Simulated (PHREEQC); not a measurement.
## Metal-bearing waste water

A solution holds 0.042 mol FeCl3, 0.12 mol CaCl2 and 0.023 mol NaCl per kg of water, at 25 °C. Closed to the air; pH follows from the charge balance.

Computed with PHREEQC (ion-association model, wateq4f.dat).

Problem. Give the saturation index SI = log(IAP/K) of Halite (NaCl), Hematite (Fe2O3), before anything precipitates. Which could form?

Solution. Halite -4.01; Hematite +10.96. Supersaturated: Hematite. (pH 2.23.)

A positive SI says that a solid can form, not how fast.
